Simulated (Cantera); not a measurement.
Input: 1 mol CHF3, 16 mol H2, equilibrated at 1523.15 K and 0.640 bar.

These are equilibrium values from Cantera (NASA tables, ideal gas, pure condensed phases), not measurements of a reactor. Candidate condensed phases: C, C6H6, C7H8, C8H18; 95 gas species. The numbers say what is thermodynamically allowed, not how fast it happens.

Base state: H2 0.832, HF 0.167, CH4 0.00102, H 2.64e-5 (mole fractions); condensed: C(graphite).

### Question
What changes in the equilibrium state with this change: H2 from 16 to 0.1 mol?

### Answer
| species | before | after |
|---|---|---|
| HF | 0.167 | 0.727 |
| CF4 | <1e-9 | 0.273 |
| CF2 | <1e-9 | 3.92e-5 |
| H2 | 0.832 | 5.41e-8 |
| CH4 | 0.00102 | <1e-9 |
| CF3 | <1e-9 | 1.74e-5 |
| CHF3 | <1e-9 | 1.41e-5 |
| H | 2.64e-5 | 6.73e-9 |
| C(graphite), mol | 0.981 | 0.550 |
Gases not in the tables: C2F6 and larger saturated fluorocarbons.

### Question
What changes in the equilibrium state with this change: temperature from 1523.15 K to 2073.15 K?

### Answer
| species | before | after |
|---|---|---|
| H2 | 0.832 | 0.829 |
| HF | 0.167 | 0.166 |
| H | 2.64e-5 | 0.00300 |
| C2H2 (acetylene) | 9.85e-6 | 0.00102 |
| CH3 | 6.56e-7 | 1.10e-5 |
| CH4 | 0.00102 | 0.000155 |
| C(graphite), mol | 0.981 | 0.960 |

### Question
What changes in the equilibrium state with this change: CHF3 replaced by CH3Cl?

### Answer
```csv
species,before,after
H2,0.832,0.943
HCl,0,0.0556
CH4,0.00102,0.00131
HF,0.167,0
C2H2 (acetylene),9.85e-6,1.12e-5
H,2.64e-5,2.81e-5
"C(graphite), mol",0.981,0.976
```
